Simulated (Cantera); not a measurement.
Input (Python, Cantera) and output of one run.

```python
import numpy as np
import cantera as ct

gas_names = [...]  # 151 gases of nasa_gas.yaml made of C, H, N, O, Si
cond_names = """
    C(gr) C6H6(L) C7H8(L) C8H18(L),n-octa H2O(s) H2O(L) Si(cr) Si(L) SiC(b) SiO2(Lqz) SiO2(hqz) SiO2(L)
    Si2N2O(s) Si3N4(a)
""".split()


# ... load() reads the species with a 1 bar reference pressure and builds the phases ...
atoms = {
    'Si3N4': {'Si': 3, 'N': 4},
    'H2O': {'H': 2, 'O': 1},
    'N2': {'N': 2},
    'CO2': {'C': 1, 'O': 2},
}
top_T = {'C(gr)': 4500, 'SiC(b)': 3050, 'Si2N2O(s)': 2100, 'Si3N4(a)': 2400}  # K; cautious upper limits of use, not melting points


# ... equilibrate(T, P, feed) seeds the gas with the atoms and calls Mixture.equilibrate('TP', solver="vcs", rtol=1e-11, max_steps=5000) ...
results = []
P = 10000  # Pa
for T in [1075, 1175, 1275, 1375, 1475, 1575, 1675, 1775, 1875, 1975, 2075]:
    for m in [2.9, 6.1, 9.2, 12, 16, 19, 22]:
        feed = {'Si3N4': 1, 'H2O': 3.7, 'N2': m, 'CO2': 0.18}  # mol
        mix = equilibrate(T, P, feed)
        results.append((T, P, feed, dict(zip(mix.species_names, mix.species_moles))))

for T, P, feed, n in results:
    print(f"{T:7g} {feed['N2']:10.4g}  " + (" + ".join(c for c in cond_names if n.get(c, 0) > 1e-12) or "gas only"))
```

Result:

```
   1075        2.9  C(gr) + SiO2(hqz) + Si2N2O(s)
   1075        6.1  C(gr) + SiO2(hqz) + Si2N2O(s)
   1075        9.2  C(gr) + SiO2(hqz) + Si2N2O(s)
   1075         12  C(gr) + SiO2(hqz) + Si2N2O(s)
   1075         16  C(gr) + SiO2(hqz) + Si2N2O(s)
   1075         19  SiO2(hqz) + Si2N2O(s)
   1075         22  SiO2(hqz) + Si2N2O(s)
   1175        2.9  SiO2(hqz) + Si2N2O(s)
   1175        6.1  SiO2(hqz) + Si2N2O(s)
   1175        9.2  SiO2(hqz) + Si2N2O(s)
   1175         12  SiO2(hqz) + Si2N2O(s)
   1175         16  SiO2(hqz) + Si2N2O(s)
   1175         19  SiO2(hqz) + Si2N2O(s)
   1175         22  SiO2(hqz) + Si2N2O(s)
   1275        2.9  SiO2(hqz) + Si2N2O(s)
   1275        6.1  SiO2(hqz) + Si2N2O(s)
   1275        9.2  SiO2(hqz) + Si2N2O(s)
   1275         12  SiO2(hqz) + Si2N2O(s)
   1275         16  SiO2(hqz) + Si2N2O(s)
   1275         19  SiO2(hqz) + Si2N2O(s)
   1275         22  SiO2(hqz) + Si2N2O(s)
   1375        2.9  SiO2(hqz) + Si2N2O(s)
   1375        6.1  SiO2(hqz) + Si2N2O(s)
   1375        9.2  SiO2(hqz) + Si2N2O(s)
   1375         12  SiO2(hqz) + Si2N2O(s)
   1375         16  SiO2(hqz) + Si2N2O(s)
   1375         19  SiO2(hqz) + Si2N2O(s)
   1375         22  SiO2(hqz) + Si2N2O(s)
   1475        2.9  SiO2(hqz) + Si2N2O(s)
   1475        6.1  SiO2(hqz) + Si2N2O(s)
   1475        9.2  SiO2(hqz) + Si2N2O(s)
   1475         12  SiO2(hqz) + Si2N2O(s)
   1475         16  SiO2(hqz) + Si2N2O(s)
   1475         19  SiO2(hqz) + Si2N2O(s)
   1475         22  SiO2(hqz) + Si2N2O(s)
   1575        2.9  SiO2(hqz) + Si2N2O(s)
   1575        6.1  SiO2(hqz) + Si2N2O(s)
   1575        9.2  SiO2(hqz) + Si2N2O(s)
   1575         12  SiO2(hqz) + Si2N2O(s)
   1575         16  SiO2(hqz) + Si2N2O(s)
   1575         19  SiO2(hqz) + Si2N2O(s)
   1575         22  SiO2(hqz) + Si2N2O(s)
   1675        2.9  SiO2(hqz) + Si2N2O(s)
   1675        6.1  SiO2(hqz) + Si2N2O(s)
   1675        9.2  SiO2(hqz) + Si2N2O(s)
   1675         12  SiO2(hqz) + Si2N2O(s)
   1675         16  SiO2(hqz) + Si2N2O(s)
   1675         19  SiO2(hqz) + Si2N2O(s)
   1675         22  SiO2(hqz) + Si2N2O(s)
   1775        2.9  SiO2(L) + Si2N2O(s)
   1775        6.1  SiO2(L) + Si2N2O(s)
   1775        9.2  SiO2(L) + Si2N2O(s)
   1775         12  SiO2(L) + Si2N2O(s)
   1775         16  SiO2(L) + Si2N2O(s)
   1775         19  SiO2(L) + Si2N2O(s)
   1775         22  SiO2(L) + Si2N2O(s)
   1875        2.9  SiO2(L) + Si2N2O(s)
   1875        6.1  SiO2(L)
   1875        9.2  SiO2(L)
   1875         12  SiO2(L)
   1875         16  SiO2(L)
   1875         19  SiO2(L)
   1875         22  SiO2(L)
   1975        2.9  SiO2(L)
   1975        6.1  SiO2(L)
   1975        9.2  SiO2(L)
   1975         12  SiO2(L)
   1975         16  SiO2(L)
   1975         19  SiO2(L)
   1975         22  SiO2(L)
   2075        2.9  SiO2(L)
   2075        6.1  SiO2(L)
   2075        9.2  SiO2(L)
   2075         12  SiO2(L)
   2075         16  SiO2(L)
   2075         19  SiO2(L)
   2075         22  SiO2(L)
```

Equilibrium computed with Cantera from the NASA thermochemical tables; the gas is ideal and each condensed phase is pure. Mutual solubility and eutectic melting of coexisting phases are not modelled. The tables hold silica as quartz up to 1696 K and as liquid above; real silica turns to tridymite and cristobalite and melts near 1996 K.
